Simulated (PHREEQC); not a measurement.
PHREEQC input (Pitzer model, pitzer.dat):

```
SOLUTION 1
  temp 25
  units mol/kgw
  pH 7 charge
  S(6) 0.52
  Cl 1.52
  Mg 0.76
END
```

Output (species under 1e-12 mol/kgw left out):

```
Initial solution 1.

-----------------------------Solution composition------------------------------

	Elements           Molality       Moles

	Cl                1.520e+00   1.520e+00
	Mg                7.600e-01   7.600e-01
	S(6)              5.200e-01   5.200e-01

----------------------------Description of solution----------------------------

                                       pH  =  -0.066      Charge balance
                                       pe  =   4.000
    Specific Conductance (µS/cm,  25°C)  = 193208
                        Density (g/cm³)  =   1.08386
                               Volume (L)  =   1.03645
                        Activity of water  =   0.930
                 Ionic strength (mol/kgw)  =   3.175e+00
                       Mass of water (kg)  =   1.000e+00
                 Total alkalinity (eq/kg)  =  -1.040e+00
                       Temperature (°C)  =  25.00
                  Electrical balance (eq)  =   9.418e-12
 Percent error, 100*(Cat-|An|)/(Cat+|An|)  =   0.00
                               Iterations  =  23
                         Gamma iterations  =   5
                      Osmotic coefficient  =   1.14301
                         Density of water  =   0.99704
                                  Total H  = 1.120524e+02
                                  Total O  = 5.758622e+01

----------------------------Distribution of species----------------------------

                                                    MacInnes  MacInnes
                                MacInnes       Log       Log       Log    mole V
   Species          Molality    Activity  Molality  Activity     Gamma  cm³/mol

   H+              7.074e-01   1.164e+00    -0.150     0.066     0.216      0.00
   H2O             5.551e+01   9.303e-01     1.744    -0.031     0.000     18.07
Cl            1.520e+00
   Cl-             1.520e+00   8.672e-01     0.182    -0.062    -0.244     19.59
Mg            7.600e-01
   Mg+2            7.600e-01   5.303e-01    -0.119    -0.275    -0.156    -19.04
S(6)          5.200e-01
   HSO4-           3.326e-01   2.470e-01    -0.478    -0.607    -0.129     41.65
   SO4-2           1.874e-01   2.229e-03    -0.727    -2.652    -1.925     23.09

------------------------------Saturation indices-------------------------------

  Phase               SI** log IAP   log K(298 K,   1 atm)

  Bischofite       -5.18     -0.59    4.59  MgCl2:6H2O
  Brucite         -17.58    -28.46  -10.88  Mg(OH)2
  Epsomite         -1.30     -3.15   -1.85  MgSO4:7H2O
  H2O(g)           -1.53     -0.03    1.50  H2O
  Hexahydrite      -1.55     -3.12   -1.57  MgSO4:6H2O
  Kieserite        -2.69     -2.96   -0.27  MgSO4:H2O
  Leonhardite      -2.17     -3.05   -0.89  MgSO4:4H2O
  MgCl2_2H2O      -15.02     -0.46   14.56  MgCl2:2H2O
  MgCl2_4H2O       -7.50     -0.52    6.98  MgCl2:4H2O
  Pentahydrite     -1.80     -3.08   -1.28  MgSO4:5H2O

**For a gas, SI = log10(fugacity). Fugacity = pressure * phi / 1 atm.
  For ideal gases, phi = 1.
```

This is a speciation only: nothing precipitates in the calculation. In brines, pH and single-ion activities rest on the MacInnes convention. Rows of some solids may be left out of the saturation table. The pe isn't typed and stays at its default of 4, so the indices of metals, sulfur and redox gases mean little.
